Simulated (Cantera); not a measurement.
**Formation from one mole of O₂**

Source: NASA polynomial tables (part measured, part estimated), evaluated in Cantera. Values are per mole of reaction as written; species without (g) are pure solids or liquids, kept so even where they would boil at 1 bar. NbO: taken at fixed stoichiometry.

0.8 Nb + O₂(g) = 0.4 Nb₂O₅

```
T (K)  ΔH° (kJ)  ΔS° (J/K)  ΔG° (kJ)  log10 K  condensed phases
-----  --------  ---------  --------  -------  ----------------
623      -757.1     -173.4    -649.0    54.41   Nb(s), Nb₂O₅(s)
823      -754.6     -170.1    -614.7    39.01   Nb(s), Nb₂O₅(s)
1023     -752.1     -167.3    -580.9    29.66   Nb(s), Nb₂O₅(s)
1223     -749.5     -165.0    -547.7    23.39   Nb(s), Nb₂O₅(s)
1423     -746.9     -163.0    -514.9    18.90   Nb(s), Nb₂O₅(s)
1623     -744.5     -161.5    -482.5    15.53   Nb(s), Nb₂O₅(s)
1823     -699.8     -136.3    -451.2    12.93   Nb(s), Nb₂O₅(l)
2023     -693.2     -132.9    -424.3    10.96   Nb(s), Nb₂O₅(l)
2223     -686.9     -130.0    -398.0     9.35   Nb(s), Nb₂O₅(l)
2423     -681.1     -127.4    -372.3     8.03   Nb(s), Nb₂O₅(l)
2623     -675.8     -125.3    -347.0     6.91   Nb(s), Nb₂O₅(l)
```

Nb + O₂(g) = NbO₂

```
T (K)  ΔH° (kJ)  ΔS° (J/K)  ΔG° (kJ)  log10 K  condensed phases
-----  --------  ---------  --------  -------  ----------------
623      -791.8     -180.4    -679.4    56.96    Nb(s), NbO₂(s)
823      -788.6     -176.0    -643.8    40.86    Nb(s), NbO₂(s)
1023     -784.1     -171.1    -609.1    31.10    Nb(s), NbO₂(s)
1223     -775.3     -163.1    -575.8    24.59    Nb(s), NbO₂(s)
1423     -771.7     -160.4    -543.4    19.95    Nb(s), NbO₂(s)
1623     -768.5     -158.3    -511.5    16.46    Nb(s), NbO₂(s)
1823     -765.6     -156.6    -480.1    13.76    Nb(s), NbO₂(s)
2023     -763.1     -155.3    -448.9    11.59    Nb(s), NbO₂(s)
2223     -668.4     -111.8    -420.0     9.87    Nb(s), NbO₂(l)
2423     -664.6     -110.1    -397.8     8.57    Nb(s), NbO₂(l)
2623     -661.4     -108.8    -375.9     7.49    Nb(s), NbO₂(l)
```

2 Ba + O₂(g) = 2 BaO

```tsv
T (K)	ΔH° (kJ)	ΔS° (J/K)	ΔG° (kJ)	log10 K	condensed phases
623	-1093.2	-178.8	-981.8	82.32	Ba(s), BaO(s)
823	-1092.1	-177.3	-946.2	60.06	Ba(s), BaO(s)
1023	-1107.6	-192.7	-910.5	46.49	Ba(l), BaO(s)
1223	-1107.4	-192.5	-871.9	37.24	Ba(l), BaO(s)
1423	-1106.8	-192.0	-833.5	30.59	Ba(l), BaO(s)
1623	-1105.7	-191.3	-795.1	25.59	Ba(l), BaO(s)
1823	-1104.1	-190.4	-757.0	21.69	Ba(l), BaO(s)
2023	-1102.2	-189.4	-719.0	18.56	Ba(l), BaO(s)
2223	-1099.8	-188.3	-681.2	16.01	Ba(l), BaO(s)
2423	-979.7	-135.8	-650.7	14.03	Ba(l), BaO(l)
2623	-976.7	-134.6	-623.7	12.42	Ba(l), BaO(l)
```

2 Nb + O₂(g) = 2 NbO

| T (K) | ΔH° (kJ) | ΔS° (J/K) | ΔG° (kJ) | log10 K | condensed phases |
|---|---|---|---|---|---|
| 623 | -836.8 | -180.6 | -724.3 | 60.73 | Nb(s), NbO(s) |
| 823 | -834.7 | -177.7 | -688.5 | 43.70 | Nb(s), NbO(s) |
| 1023 | -832.4 | -175.2 | -653.2 | 33.35 | Nb(s), NbO(s) |
| 1223 | -829.8 | -172.9 | -618.4 | 26.41 | Nb(s), NbO(s) |
| 1423 | -826.9 | -170.7 | -584.0 | 21.44 | Nb(s), NbO(s) |
| 1623 | -823.8 | -168.6 | -550.1 | 17.70 | Nb(s), NbO(s) |
| 1823 | -820.5 | -166.7 | -516.6 | 14.80 | Nb(s), NbO(s) |
| 2023 | -817.2 | -165.0 | -483.4 | 12.48 | Nb(s), NbO(s) |
| 2223 | -643.2 | -86.2 | -451.6 | 10.61 | Nb(s), NbO(l) |
| 2423 | -640.4 | -85.0 | -434.4 | 9.37 | Nb(s), NbO(l) |
| 2623 | -638.7 | -84.3 | -417.5 | 8.31 | Nb(s), NbO(l) |
